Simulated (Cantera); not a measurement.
# Premixed flame

A freely propagating, adiabatic, planar premixed flame of 2.72 % C3H8, 17.2 % O2, 64.8 % N2, 15.2 % H2O, unburnt at 475 K and 1.18 atm; mixture-averaged transport, grid criteria slope 0.08 and curve 0.16, no radiation.

Model: GRI-Mech 3.0 (53 species, 325 reactions), integrated in Cantera. GRI-Mech 3.0 was tuned for natural gas; its chemistry of propane as a main component is partial and can be far from experiment. Burning velocities carry a grid error of a few per cent, more on coarse grids.

```tsv
z (mm)	T (K)	u (m/s)	x C3H8	x O2	x H2O	x H2O2	x HCO	x CH2O
-1.37	475	0.438	0.0272	0.172	0.152	4.91e-8	<1e-8	2.53e-7
-0.912	478	0.441	0.0272	0.172	0.153	5.68e-7	<1e-8	4.20e-6
-0.684	488	0.451	0.0271	0.171	0.154	2.35e-6	<1e-8	2.26e-5
-0.456	543	0.504	0.0267	0.166	0.159	1.19e-5	<1e-8	0.000176
-0.228	842	0.794	0.0205	0.138	0.184	4.33e-5	8.59e-8	0.00113
-0.114	1159	1.11	0.00875	0.106	0.207	4.28e-5	3.41e-6	0.00137
0	1482	1.44	0.000328	0.0700	0.230	4.05e-6	1.93e-5	0.000436
0.114	1632	1.58	2.37e-7	0.0515	0.239	1.14e-6	3.10e-6	3.14e-5
0.228	1699	1.63	<1e-8	0.0447	0.242	9.22e-7	1.55e-7	1.37e-6
0.456	1776	1.70	<1e-8	0.0397	0.245	6.18e-7	<1e-8	<1e-8
0.912	1844	1.76	<1e-8	0.0364	0.249	3.66e-7	<1e-8	<1e-8
1.82	1887	1.79	<1e-8	0.0348	0.252	2.00e-7	<1e-8	<1e-8
3.65	1906	1.81	<1e-8	0.0342	0.254	1.10e-7	<1e-8	<1e-8
```
x: mole fraction of selected species; z is measured from the peak of heat release.

The laminar burning velocity comes out as 43.8 cm/s, the thermal thickness is 0.456 mm and the peak x(H2O2) is 4.84e-5. The peak x(HCO) comes out as 1.95e-5 and the peak x(CH2O) comes out as 0.00142. The grid points is 131.
